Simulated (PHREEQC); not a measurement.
Make-up at 25 °C: 3.6 mol NaBr, 0.055 mol Na2B4O7 and 0.0001 mol H4SiO4 per kg of water. Closed to the air; pH follows from the charge balance.

Computed with PHREEQC (Pitzer model, pitzer.dat).

**Question.** Give the saturation index SI = log(IAP/K) of NaBO2:4H2O (NaBO2:4H2O), Boric_acid,s (B(OH)3), Borax (Na2(B4O5(OH)4):8H2O), NaB5O8:5H2O (NaB5O8:5H2O), before anything precipitates. Which could form?

**Answer.** NaBO2:4H2O -1.77; Boric_acid,s -1.63; Borax -0.12; NaB5O8:5H2O -4.40. All of them are undersaturated. (pH 9.04.)

In brines, pH and single-ion activities rest on the MacInnes convention.
